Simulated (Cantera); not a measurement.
A Cantera script and what it prints.

```python
import numpy as np
import cantera as ct

gas_names = """
    H HNO HNO2 HNO3 HO2 H2 H2O H2O2 N NH NH2 NH3 NH2OH NO NO2 NO3 N2 N2H2 N2H4 N2O O OH O2 O3 Si SiH
    SiH2 SiH3 SiH4 SiN SiO SiO2 Si2 Si2N Si3
""".split()
cond_names = """
    H2O(s) H2O(L) Si(cr) Si(L) SiO2(Lqz) SiO2(hqz) SiO2(L) Si2N2O(s) Si3N4(a)
""".split()


# ... load() reads the species with a 1 bar reference pressure and builds the phases ...
atoms = {
    'Si3N4': {'Si': 3, 'N': 4},
    'H2O': {'H': 2, 'O': 1},
    'H2': {'H': 2},
}
top_T = {'Si2N2O(s)': 2100, 'Si3N4(a)': 2400}  # K; cautious upper limits of use, not melting points


# ... equilibrate(T, P, feed) seeds the gas with the atoms and calls Mixture.equilibrate('TP', solver="vcs", rtol=1e-11, max_steps=5000) ...
results = []
P = 7.8  # Pa
for T in [1373, 1423, 1473, 1523, 1573, 1623, 1673, 1723, 1773, 1823, 1873, 1923, 1973, 2023]:
    for m in [6.3, 8.1, 11, 14, 18, 23, 29]:
        feed = {'Si3N4': 1, 'H2O': 4.8, 'H2': m}  # mol
        mix = equilibrate(T, P, feed)
        results.append((T, P, feed, dict(zip(mix.species_names, mix.species_moles))))

for T, P, feed, n in results:
    print(f"{T:7g} {feed['H2']:10.4g}  " + (" + ".join(c for c in cond_names if n.get(c, 0) > 1e-12) or "gas only"))
```

It prints:

```
   1373        6.3  SiO2(hqz) + Si2N2O(s)
   1373        8.1  SiO2(hqz) + Si2N2O(s)
   1373         11  SiO2(hqz) + Si2N2O(s)
   1373         14  SiO2(hqz) + Si2N2O(s)
   1373         18  SiO2(hqz) + Si2N2O(s)
   1373         23  SiO2(hqz)
   1373         29  SiO2(hqz)
   1423        6.3  SiO2(hqz)
   1423        8.1  SiO2(hqz)
   1423         11  SiO2(hqz)
   1423         14  SiO2(hqz)
   1423         18  SiO2(hqz)
   1423         23  SiO2(hqz)
   1423         29  SiO2(hqz)
   1473        6.3  SiO2(hqz)
   1473        8.1  SiO2(hqz)
   1473         11  SiO2(hqz)
   1473         14  SiO2(hqz)
   1473         18  SiO2(hqz)
   1473         23  SiO2(hqz)
   1473         29  SiO2(hqz)
   1523        6.3  SiO2(hqz)
   1523        8.1  SiO2(hqz)
   1523         11  SiO2(hqz)
   1523         14  SiO2(hqz)
   1523         18  SiO2(hqz)
   1523         23  SiO2(hqz)
   1523         29  SiO2(hqz)
   1573        6.3  SiO2(hqz)
   1573        8.1  SiO2(hqz)
   1573         11  SiO2(hqz)
   1573         14  SiO2(hqz)
   1573         18  SiO2(hqz)
   1573         23  SiO2(hqz)
   1573         29  SiO2(hqz)
   1623        6.3  SiO2(hqz)
   1623        8.1  SiO2(hqz)
   1623         11  SiO2(hqz)
   1623         14  SiO2(hqz)
   1623         18  SiO2(hqz)
   1623         23  SiO2(hqz)
   1623         29  SiO2(hqz)
   1673        6.3  SiO2(hqz)
   1673        8.1  SiO2(hqz)
   1673         11  SiO2(hqz)
   1673         14  SiO2(hqz)
   1673         18  SiO2(hqz)
   1673         23  SiO2(hqz)
   1673         29  SiO2(hqz)
   1723        6.3  SiO2(L)
   1723        8.1  SiO2(L)
   1723         11  SiO2(L)
   1723         14  SiO2(L)
   1723         18  SiO2(L)
   1723         23  SiO2(L)
   1723         29  gas only
   1773        6.3  SiO2(L)
   1773        8.1  SiO2(L)
   1773         11  SiO2(L)
   1773         14  gas only
   1773         18  gas only
   1773         23  gas only
   1773         29  gas only
   1823        6.3  gas only
   1823        8.1  gas only
   1823         11  gas only
   1823         14  gas only
   1823         18  gas only
   1823         23  gas only
   1823         29  gas only
   1873        6.3  gas only
   1873        8.1  gas only
   1873         11  gas only
   1873         14  gas only
   1873         18  gas only
   1873         23  gas only
   1873         29  gas only
   1923        6.3  gas only
   1923        8.1  gas only
   1923         11  gas only
   1923         14  gas only
   1923         18  gas only
   1923         23  gas only
   1923         29  gas only
   1973        6.3  gas only
   1973        8.1  gas only
   1973         11  gas only
   1973         14  gas only
   1973         18  gas only
   1973         23  gas only
   1973         29  gas only
   2023        6.3  gas only
   2023        8.1  gas only
   2023         11  gas only
   2023         14  gas only
   2023         18  gas only
   2023         23  gas only
   2023         29  gas only
```

Cantera equilibrium calculation (NASA polynomials, part measured and part estimated; ideal gas, pure solids and liquids). Mutual solubility and eutectic melting of coexisting phases are not modelled. The tables hold silica as quartz up to 1696 K and as liquid above; real silica turns to tridymite and cristobalite and melts near 1996 K.
